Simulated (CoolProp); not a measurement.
The fluid at 298.15 K and 0.218 MPa flows at 1.7 m/s in a round tube of 6 mm bore and 15 µm roughness, fully developed (64/Re and Nu = 3.66 if laminar; Colebrook and Gnielinski if turbulent). The same conditions are run with several fluids, on thermodynamics alone (safety and materials aside).

The numbers come from the reference Helmholtz-energy equation of state of each fluid (n-dodecane: Lemmon 2004; R11: Jacobsen 1992; n-hexane: Thol 2019; ethylbenzene: Zhou 2012; benzene: Thol 2012) in CoolProp.

**Question.** Rank n-dodecane, R11, n-hexane, ethylbenzene, benzene by Reynolds number, highest first.

**Answer.** R11 (34700), n-hexane (22400), benzene (14800), ethylbenzene (14400), n-dodecane (5590)

```
fluid         Darcy friction factor  pressure drop (Pa/m)  heat-transfer coefficient (W/(m² K))  mass flow (kg/h)
------------  ---------------------  --------------------  ------------------------------------  ----------------
n-dodecane                   0.0390                  7010                                  1580               129
R11                          0.0286                 10200                                  3370               256
n-hexane                     0.0302                  4760                                  3380               113
ethylbenzene                 0.0323                  6710                                  2730               149
benzene                      0.0321                  6760                                  2970               151
```

Transport values come from each fluid's own correlations; those of R11, ethylbenzene are estimates that may be off by 10 % or more.
